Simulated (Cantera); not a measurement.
Input: 1 mol SiC, a varied amount of H2O, 180 mol N2, held at 0.00975 Torr.

These are equilibrium values from Cantera (NASA tables, ideal gas, pure condensed phases), not measurements of a reactor. Candidate condensed phases: C, C6H6, C7H8, C8H18, H2O, Si, SiC, SiO2, Si2N2O, Si3N4; 151 gas species. Kinetics and transport are ignored.

Stable condensed phases, one row left out:

```
T in K \ n(H2O) in mol
         0.051 0.073  0.11  0.15  0.22  0.32  0.46  0.67  0.96
   2223      A     A     A     A     B     B     B     B     B
   2173      A     A     A     A     A     A     A     B     B
   2123      A     A     A     A     A     A     A     A     B
   2073      A     A     A     A     A     A     A     A     B
   2023      A     A     A     A     A     A     A     A     B
   1973      A     A     A     A     A     A     A     A     B
   1923      A     A     A     A     A     A     A     A     B
   1873      A     A     A     A     A     A     A     A     B
   1823      A     A     A     A     A     A     A     A     B
   1723      C     C     C     C     D     D     D     D     D
   1673      C     D     D     D     D     D     D     D     D
   1623      D     D     D     D     D     D     D     D     D
```

A: C; B: gas only; C: C + SiC; D: SiC.

Question: Give the row for 1773 K.

Answer: 0.051: C + SiC; 0.073: C + SiC; 0.11: C + SiC; 0.15: C + SiC; 0.22: C + SiC; 0.32: C + SiC; 0.46: C + SiC; 0.67: SiC; 0.96: gas only.
